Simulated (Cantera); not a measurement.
A closed system holds: 1 mol Ti, 280 mol H₂, 25 mol N₂, held at 1450 °C and 0.0230 bar.

Method: chemical equilibrium by Gibbs-energy minimisation in Cantera with the NASA 1993 tables (ideal gas, pure condensed phases). Candidate condensed phases: Ti, TiN; 10 gas species. TiN: taken at fixed stoichiometry. Equilibrium is a limit: real reactors are often held back by kinetics, nucleation or transport.

Base state: H₂ 0.918, N₂ 0.0804, H 0.00115 (mole fractions); condensed: TiN(s).

**Question.** What changes in the equilibrium state with this change: temperature from 1450 °C to 1027 °C?

**Answer.** 
```json
[
 {"species": "H₂", "before": "0.918", "after": "0.920"},
 {"species": "N₂", "before": "0.0804", "after": "0.0805"},
 {"species": "H", "before": "0.00115", "after": "6.99e-6"},
 {"species": "TiN(s), mol", "before": "1.00", "after": "1.00"}
]
```
